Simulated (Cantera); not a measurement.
An isothermal, constant-pressure homogeneous reactor starts with C2H4 : O2 : N2 = 0.071 : 0.027 : 1 (molar parts), at 1450 K and 101000 Pa.

Model: GRI-Mech 3.0 (53 species, 325 reactions), integrated in Cantera. GRI-Mech 3.0 was tuned for natural gas; its chemistry of ethylene as a main component is partial and can be far from experiment. GRI-Mech 3.0 stops at C3 and has no aromatics, soot or wall deposition, so with more carbon than oxygen in the feed, carbon stays in small species such as C2H2 where larger ones or solid carbon would form. The temperature is held fixed by assumption; the heat of reaction is taken as removed at once.

Task: Predict: x(C2H4) at 200 s; x(H2) at 200 s; x(CO) at 200 s.

Result: 
```
Quantity                                             Value
----------------  ----------------------------------------
x(C2H4) at 200 s  0.00116 (gas-phase equilibrium 0.000430)
x(H2) at 200 s       0.0726 (gas-phase equilibrium 0.0767)
x(CO) at 200 s       0.0449 (gas-phase equilibrium 0.0453)
```
